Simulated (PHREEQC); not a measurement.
Part of a PHREEQC output (Pitzer model, pitzer.dat) (species under 1e-09 mol/kgw left out):

```
Initial solution 1.

-----------------------------Solution composition------------------------------

	Elements           Molality       Moles

	Mn                4.600e-02   4.600e-02
	S(6)              4.710e-02   4.710e-02

----------------------------Description of solution----------------------------

                                       pH  =   3.098      Charge balance
                                       pe  =   4.000
    Specific Conductance (µS/cm,  25°C)  = 8008
                        Density (g/cm³)  =   1.00409
                               Volume (L)  =   1.00295
                        Activity of water  =   0.999
                 Ionic strength (mol/kgw)  =   1.851e-01
                       Mass of water (kg)  =   1.000e+00
                 Total alkalinity (eq/kg)  =  -2.200e-03
                       Temperature (°C)  =  25.00
                  Electrical balance (eq)  =   2.095e-12
 Percent error, 100*(Cat-|An|)/(Cat+|An|)  =   0.00
                               Iterations  =  13
                         Gamma iterations  =   3
                      Osmotic coefficient  =   0.63477
                         Density of water  =   0.99704
                                  Total H  = 1.110146e+02
                                  Total O  = 5.569462e+01

----------------------------Distribution of species----------------------------

                                                    MacInnes  MacInnes
                                MacInnes       Log       Log       Log    mole V
   Species          Molality    Activity  Molality  Activity     Gamma  cm³/mol

   H+              1.105e-03   7.974e-04    -2.957    -3.098    -0.142      0.00
   H2O             5.551e+01   9.989e-01     1.744    -0.000     0.000     18.07
Mn            4.600e-02
   Mn+2            4.600e-02   1.157e-02    -1.337    -1.937    -0.599    -17.61
S(6)          4.710e-02
   SO4-2           4.601e-02   9.287e-03    -1.337    -2.032    -0.695     16.41
   HSO4-           1.095e-03   7.055e-04    -2.961    -3.151    -0.191     40.64

------------------------------Saturation indices-------------------------------

  Phase               SI** log IAP   log K(298 K,   1 atm)

  H2O(g)           -1.50     -0.00    1.50  H2O

**For a gas, SI = log10(fugacity). Fugacity = pressure * phi / 1 atm.
  For ideal gases, phi = 1.
```

Question: What share of the S does its main species hold, and what mean charge does dissolved S carry?

Answer: SO4-2 holds 98 % of the S; over all its species the charge per S is -1.98.

Precipitation was switched off in this run. Species that the database lacks are ignored. Rows of some solids may be left out of the saturation table. The pe isn't typed and stays at its default of 4, so the indices of metals, sulfur and redox gases mean little.
